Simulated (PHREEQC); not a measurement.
A solution holds 1.8e-05 mol/kgw H4SiO4, at 25 °C. Closed to the air; pH follows from the charge balance.

All values are PHREEQC results (ion-association model, phreeqc.dat), not measurements.

**Question.** Give the saturation index SI = log(IAP/K) of Chalcedony (SiO2), SiO2(a) (SiO2), Quartz (SiO2), before anything precipitates. Which could form?

**Answer.** Chalcedony -1.19; SiO2(a) -2.03; Quartz -0.76. All of them are undersaturated. (pH 6.95.)

A positive SI says that a solid can form, not how fast.
